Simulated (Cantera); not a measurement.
## Dilute partial oxidation

An isothermal, constant-pressure homogeneous reactor starts with C2H6 : O2 : N2 = 0.0087 : 0.021 : 1 (molar parts), equivalence ratio 1.4, at 1500 K and 10.0 bar.

Computed with Cantera and GRI-Mech 3.0 (53 species, 325 reactions). The temperature is held fixed by assumption; the heat of reaction is taken as removed at once.

| t (s) | x C2H6 | x O2 | x NO | x H2O | x HCN | x NO2 |
|---|---|---|---|---|---|---|
| 0.000200 | 1.83e-5 | 0.00413 | 2.29e-7 | 0.0157 | 5.59e-7 | 7.95e-10 |
| 0.000570 | 5.04e-6 | 0.00135 | 3.27e-7 | 0.0189 | 7.53e-7 | 6.64e-10 |
| 0.00162 | 1.88e-6 | 0.000425 | 3.37e-7 | 0.0196 | 7.79e-7 | 4.13e-10 |
| 0.00462 | 6.22e-7 | 0.000143 | 3.14e-7 | 0.0196 | 7.75e-7 | 1.88e-10 |
| 0.0132 | 1.58e-7 | 4.61e-5 | 2.87e-7 | 0.0193 | 7.72e-7 | 6.48e-11 |
| 0.0375 | 4.29e-8 | 1.18e-5 | 2.57e-7 | 0.0190 | 7.69e-7 | 1.52e-11 |
| 0.107 | 2.17e-8 | 1.10e-6 | 2.09e-7 | 0.0184 | 7.67e-7 | 1.18e-12 |
| 0.304 | 1.72e-8 | 2.22e-9 | 1.17e-7 | 0.0176 | 7.61e-7 | <1e-12 |
| 0.866 | 1.42e-8 | 1.51e-12 | 2.07e-8 | 0.0168 | 7.35e-7 | <1e-12 |
| 2.47 | 1.13e-8 | 1.44e-12 | 6.09e-9 | 0.0166 | 6.58e-7 | <1e-12 |
| 7.02 | 6.73e-9 | 1.42e-12 | 7.22e-9 | 0.0165 | 4.84e-7 | <1e-12 |
| 20.0 | 1.94e-9 | 1.38e-12 | 8.84e-9 | 0.0165 | 2.15e-7 | <1e-12 |
x: mole fraction; the columns are a selection and need not sum to one.

Equilibrium at this temperature and pressure: C2H6 <1e-12, O2 1.34e-12, NO 3.43e-9, H2O 0.0165, HCN 1.13e-8, NO2 <1e-12 (gas phase only).
